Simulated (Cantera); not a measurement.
**Adiabatic ignition**

An adiabatic, constant-volume homogeneous reactor starts with 2.39 % C₂H₄, 20.5 % O₂, 77.1 % N₂, at 1725 K and 500000 Pa.

Model: GRI-Mech 3.0 (53 species, 325 reactions), integrated in Cantera. GRI-Mech 3.0 was tuned for natural gas; its chemistry of ethylene as a main component is partial and can be far from experiment.

```tsv
t (s)	T (K)	P (bar)	x C₂H₄	x O₂	x CH₃	x HCO	x C₂H₆	x H₂O	x HCN
7.00e-6	2303	6.86	<1e-12	0.136	2.21e-9	5.46e-8	<1e-12	0.0379	2.54e-9
1.95e-5	2584	7.57	<1e-12	0.130	<1e-12	4.81e-9	<1e-12	0.0408	8.59e-12
5.45e-5	2660	7.76	<1e-12	0.130	<1e-12	1.35e-9	<1e-12	0.0427	6.47e-12
0.000152	2659	7.75	<1e-12	0.129	<1e-12	1.27e-9	<1e-12	0.0428	6.94e-12
0.000424	2651	7.73	<1e-12	0.128	<1e-12	1.20e-9	<1e-12	0.0429	8.05e-12
0.00118	2636	7.69	<1e-12	0.124	<1e-12	1.08e-9	<1e-12	0.0432	9.40e-12
0.00330	2622	7.64	<1e-12	0.121	<1e-12	9.65e-10	<1e-12	0.0434	1.00e-11
0.00921	2619	7.63	<1e-12	0.121	<1e-12	9.40e-10	<1e-12	0.0434	1.01e-11
0.0257	2619	7.63	<1e-12	0.121	<1e-12	9.40e-10	<1e-12	0.0434	1.01e-11
0.0717	2619	7.63	<1e-12	0.121	<1e-12	9.40e-10	<1e-12	0.0434	1.01e-11
0.200	2619	7.63	<1e-12	0.121	<1e-12	9.40e-10	<1e-12	0.0434	1.01e-11
```
x: mole fraction; the columns are a selection and need not sum to one.

```yaml
time_of_steepest_temperature_rise: 4.79 µs
temperature at 0.200 s: 2619 K
equilibrium_temperature: 2619 K
x(C₂H₄) at 0.200 s: <1e-12 (gas-phase equilibrium <1e-12)
x(O₂) at 0.200 s: 0.121 (gas-phase equilibrium 0.121)
x(CH₃) at 0.200 s: <1e-12 (gas-phase equilibrium <1e-12)
```
